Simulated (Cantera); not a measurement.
## Premixed flame

A freely propagating, adiabatic, planar premixed flame of C₂H₆ : O₂ : N₂ = 1 : 2.3 : 9.04 (molar parts), equivalence ratio 1.5, unburnt at 400 K and 10.0 bar; mixture-averaged transport, grid criteria slope 0.08 and curve 0.16, no radiation.

Detailed kinetics in Cantera: GRI-Mech 3.0 (53 species, 325 reactions). Burning velocities carry a grid error of a few per cent, more on coarse grids.

| z (mm) | T (K) | u (m/s) | x C₂H₆ | x O₂ | x H₂O | x CH₂ | x CH₃ | x CH₄ |
|---|---|---|---|---|---|---|---|---|
| -0.341 | 400 | 0.155 | 0.0808 | 0.186 | 7.17e-5 | <1e-8 | <1e-8 | 2.43e-6 |
| -0.228 | 405 | 0.157 | 0.0804 | 0.184 | 0.000795 | <1e-8 | <1e-8 | 2.94e-5 |
| -0.171 | 425 | 0.166 | 0.0795 | 0.182 | 0.00365 | <1e-8 | <1e-8 | 0.000145 |
| -0.114 | 540 | 0.214 | 0.0753 | 0.169 | 0.0182 | <1e-8 | <1e-8 | 0.000809 |
| -0.0569 | 960 | 0.395 | 0.0525 | 0.122 | 0.0650 | <1e-8 | 4.01e-7 | 0.00341 |
| -0.0285 | 1322 | 0.557 | 0.0248 | 0.0780 | 0.103 | 6.61e-8 | 0.000115 | 0.00588 |
| 0 | 1674 | 0.721 | 0.00265 | 0.0341 | 0.137 | 5.42e-6 | 0.000784 | 0.00749 |
| 0.0285 | 1856 | 0.805 | 0.000132 | 0.0134 | 0.152 | 1.01e-5 | 0.000719 | 0.00584 |
| 0.0569 | 1929 | 0.837 | 3.61e-5 | 0.00608 | 0.156 | 6.54e-6 | 0.000542 | 0.00470 |
| 0.114 | 1976 | 0.857 | 1.03e-5 | 0.00185 | 0.157 | 2.29e-6 | 0.000310 | 0.00391 |
| 0.228 | 1994 | 0.865 | 3.06e-6 | 0.000349 | 0.155 | 7.04e-7 | 0.000169 | 0.00336 |
| 0.455 | 1996 | 0.866 | 1.47e-6 | 3.30e-5 | 0.152 | 3.79e-7 | 0.000116 | 0.00278 |
| 0.910 | 1993 | 0.866 | 8.15e-7 | 9.10e-7 | 0.149 | 2.62e-7 | 8.46e-5 | 0.00218 |
x: mole fraction of selected species; z is measured from the peak of heat release.

| Item | Value |
|---|---|
| laminar burning velocity | 15.4 cm/s |
| thermal thickness | 0.114 mm |
| peak x(CH₂) | 1.04e-5 |
| peak x(CH₃) | 0.000810 |
| peak x(CH₄) | 0.00753 |
| grid points | 128 |
